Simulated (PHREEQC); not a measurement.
**Reverse-osmosis permeate: an equilibrium model**

Synthetic water in mg/L, 20 °C, pH 5.82, pe -1.5: Na 1.29; K 0.0123; Ca 0.338; Mg 1.27; Cl 3.28; S(6) as SO4 2.69; Alkalinity as HCO3 1.62; Sr 0.0326; Fe(2) 0.177; B 0.000491; Ba 0.698; Si as SiO2 0.0837; Mn(2) 0.00377.

Valence states are taken as typed.

Computed with PHREEQC (ion-association model, wateq4f.dat).

No solid was allowed to form.

Question: Predict the charge-balance error.

Answer: charge-balance error 5.4 %.

Question: In which forms is C present?

Answer: CO2 78 %, HCO3- 22 % of the C.

Saturation is exceeded, for instance for Barite; the values hold only as long as no solid forms. Complexes and solids missing from the database can't appear.
